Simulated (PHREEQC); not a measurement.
Solution (75 °C): 0.0021 mol/kgw NaHCO3, 0.011 mol/kgw NaOH and 0.096 mol/kgw NaCl. Closed to the air; pH follows from the charge balance.

The numbers come from PHREEQC with the ion-association model, wateq4f.dat.

### Question
Give the saturation index SI = log(IAP/K) of Nahcolite (NaHCO3), Halite (NaCl), before anything precipitates. Which could form?

### Answer
Nahcolite -5.33; Halite -3.92. All of them are undersaturated. (pH 10.53.)

Away from 25 °C the constants follow the database's enthalpies or fits; those with neither stay at their 25 °C values.
